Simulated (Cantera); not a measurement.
An adiabatic, constant-volume homogeneous reactor starts with CH₄ : C₂H₆ : O₂ : N₂ : H₂O = 1 : 0.041 : 5.36 : 20.1 : 0.62 (molar parts), equivalence ratio 0.40, at 1750 K and 180 Torr. Integrator tolerance rtol = 1e-08.

Detailed kinetics in Cantera: GRI-Mech 3.0 (53 species, 325 reactions).

What does this change do: initial temperature 1750 to 1500 K?


| quantity | before | after |
|---|---|---|
| time of steepest temperature rise | 0.199 ms | 0.967 ms |
| temperature at 1.00 s | 2499 K | 2377 K |
| equilibrium temperature | 2499 K | 2377 K |
| x(CH₄) at 1.00 s | <1e-12 (gas-phase equilibrium <1e-12) | <1e-12 (gas-phase equilibrium <1e-12) |
| x(C₂H₆) at 1.00 s | <1e-12 (gas-phase equilibrium <1e-12) | <1e-12 (gas-phase equilibrium <1e-12) |
| x(O₂) at 1.00 s | 0.106 (gas-phase equilibrium 0.106) | 0.109 (gas-phase equilibrium 0.109) |
| x(CO) at 1.00 s | 0.00633 (gas-phase equilibrium 0.00633) | 0.00331 (gas-phase equilibrium 0.00331) |
| x(CH₂CO) at 1.00 s | <1e-12 (gas-phase equilibrium <1e-12) | <1e-12 (gas-phase equilibrium <1e-12) |
| x(H₂O) at 1.00 s | 0.0883 (gas-phase equilibrium 0.0883) | 0.0933 (gas-phase equilibrium 0.0933) |
| x(H₂O₂) at 1.00 s | 1.20e-7 (gas-phase equilibrium 1.20e-7) | 1.02e-7 (gas-phase equilibrium 1.02e-7) |

What does this change do: pressure from 180 Torr to 1430 Torr?


```
quantity                                                            before                                    after
---------------------------------  ---------------------------------------  ---------------------------------------
time of steepest temperature rise                                 0.199 ms                                  36.6 µs
temperature at 1.00 s                                               2499 K                                   2586 K
equilibrium temperature                                             2499 K                                   2586 K
x(CH₄) at 1.00 s                     <1e-12 (gas-phase equilibrium <1e-12)    <1e-12 (gas-phase equilibrium <1e-12)
x(C₂H₆) at 1.00 s                    <1e-12 (gas-phase equilibrium <1e-12)    <1e-12 (gas-phase equilibrium <1e-12)
x(O₂) at 1.00 s                        0.106 (gas-phase equilibrium 0.106)      0.106 (gas-phase equilibrium 0.106)
x(CO) at 1.00 s                    0.00633 (gas-phase equilibrium 0.00633)  0.00375 (gas-phase equilibrium 0.00375)
x(CH₂CO) at 1.00 s                   <1e-12 (gas-phase equilibrium <1e-12)    <1e-12 (gas-phase equilibrium <1e-12)
x(H₂O) at 1.00 s                     0.0883 (gas-phase equilibrium 0.0883)    0.0924 (gas-phase equilibrium 0.0924)
x(H₂O₂) at 1.00 s                  1.20e-7 (gas-phase equilibrium 1.20e-7)  4.27e-7 (gas-phase equilibrium 4.27e-7)
```
